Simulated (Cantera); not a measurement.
Input: 1 mol Fe3O4, 0.31 mol Cl2, 0.072 mol N2.

Equilibrium computed with Cantera from the NASA thermochemical tables; the gas is ideal and each condensed phase is pure. Candidate condensed phases: Fe, FeCl2, FeCl3, FeO, Fe2O3, Fe3O4; 19 gas species. Mutual solubility and eutectic melting of coexisting phases are not modelled. Condensed phases not in the tables: FeOCl. Rates play no part.

Q: What condenses at these points (T in °C, P in Pa): (1327, 1000000); (1402, 2000); (727, 32000); (877, 1000); (1327, 2000); (502, 130000)?

A: 
```tsv
T (°C)	P in Pa	condensed phases	Fe condensed (%)
1327	1000000	Fe2O3 + Fe3O4	92.1
1402	2000	Fe3O4	90.8
727	32000	FeCl2 + Fe2O3 + Fe3O4	99.5
877	1000	Fe2O3 + Fe3O4	90.7
1327	2000	Fe3O4	90.9
502	130000	FeCl2 + Fe2O3 + Fe3O4	100.0
```
